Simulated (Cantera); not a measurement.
**Thermodynamics of silicates and aluminates, feed Al2O3 + MgO + O2**

Input: 1 mol Al2O3, 3.4 mol MgO, 0.2 mol O2, held at 40.0 Pa.

Method: chemical equilibrium by Gibbs-energy minimisation in Cantera with the NASA 1993 tables (ideal gas, pure condensed phases). Candidate condensed phases: Al, Al2O3, Mg, MgAl2O4, MgO; 12 gas species. Mutual solubility and eutectic melting of coexisting phases are not modelled. Condensed phases not in the tables: alloys, solid solutions and most ternary compounds. The numbers say what is thermodynamically allowed, not how fast it happens.

From 1627 °C to 2027 °C the condensed part is MgAl2O4(s) + MgO(s). From 2077 °C to 2127 °C the condensed part is MgAl2O4(s). At 2177 °C the condensed part is MgAl2O4(l).

```json
[
 {"T (°C)": "1627", "log p O2": "-3.40", "log p Mg": "-7.66", "log p O": "-5.23", "log p MgO": "-8.58", "log p AlO": "-12.48", "log p Al": "-15.34", "n MgAl2O4(s)": "1.00", "n MgO(s)": "2.40", "n MgAl2O4(l)": "0"},
 {"T (°C)": "1677", "log p O2": "-3.41", "log p Mg": "-7.14", "log p O": "-5.05", "log p MgO": "-8.12", "log p AlO": "-11.86", "log p Al": "-14.53", "n MgAl2O4(s)": "1.00", "n MgO(s)": "2.40", "n MgAl2O4(l)": "0"},
 {"T (°C)": "1727", "log p O2": "-3.41", "log p Mg": "-6.65", "log p O": "-4.88", "log p MgO": "-7.69", "log p AlO": "-11.26", "log p Al": "-13.75", "n MgAl2O4(s)": "1.00", "n MgO(s)": "2.40", "n MgAl2O4(l)": "0"},
 {"T (°C)": "1777", "log p O2": "-3.42", "log p Mg": "-6.19", "log p O": "-4.72", "log p MgO": "-7.27", "log p AlO": "-10.70", "log p Al": "-13.02", "n MgAl2O4(s)": "1.00", "n MgO(s)": "2.40", "n MgAl2O4(l)": "0"},
 {"T (°C)": "1827", "log p O2": "-3.43", "log p Mg": "-5.74", "log p O": "-4.57", "log p MgO": "-6.87", "log p AlO": "-10.16", "log p Al": "-12.31", "n MgAl2O4(s)": "1.00", "n MgO(s)": "2.40", "n MgAl2O4(l)": "0"},
 {"T (°C)": "1877", "log p O2": "-3.45", "log p Mg": "-5.31", "log p O": "-4.43", "log p MgO": "-6.49", "log p AlO": "-9.65", "log p Al": "-11.64", "n MgAl2O4(s)": "1.00", "n MgO(s)": "2.40", "n MgAl2O4(l)": "0"},
 {"T (°C)": "1927", "log p O2": "-3.47", "log p Mg": "-4.90", "log p O": "-4.30", "log p MgO": "-6.13", "log p AlO": "-9.15", "log p Al": "-10.99", "n MgAl2O4(s)": "1.00", "n MgO(s)": "2.39", "n MgAl2O4(l)": "0"},
 {"T (°C)": "1977", "log p O2": "-3.52", "log p Mg": "-4.49", "log p O": "-4.19", "log p MgO": "-5.79", "log p AlO": "-8.68", "log p Al": "-10.35", "n MgAl2O4(s)": "1.000", "n MgO(s)": "2.38", "n MgAl2O4(l)": "0"},
 {"T (°C)": "2027", "log p O2": "-3.63", "log p Mg": "-4.08", "log p O": "-4.12", "log p MgO": "-5.46", "log p AlO": "-8.21", "log p Al": "-9.70", "n MgAl2O4(s)": "1.000", "n MgO(s)": "2.33", "n MgAl2O4(l)": "0"},
 {"T (°C)": "2077", "log p O2": "-4.00", "log p Mg": "-3.64", "log p O": "-4.18", "log p MgO": "-5.25", "log p AlO": "-7.64", "log p Al": "-8.82", "n MgAl2O4(s)": "1.000", "n MgO(s)": "0", "n MgAl2O4(l)": "0"},
 {"T (°C)": "2127", "log p O2": "-4.05", "log p Mg": "-3.65", "log p O": "-4.09", "log p MgO": "-5.31", "log p AlO": "-7.04", "log p Al": "-8.08", "n MgAl2O4(s)": "0.999", "n MgO(s)": "0", "n MgAl2O4(l)": "0"},
 {"T (°C)": "2177", "log p O2": "-4.11", "log p Mg": "-3.66", "log p O": "-4.00", "log p MgO": "-5.39", "log p AlO": "-6.49", "log p Al": "-7.38", "n MgAl2O4(s)": "0", "n MgO(s)": "0", "n MgAl2O4(l)": "0.998"}
]
```
log p: log10 of the partial pressure in bar; n: condensed amount in mol.
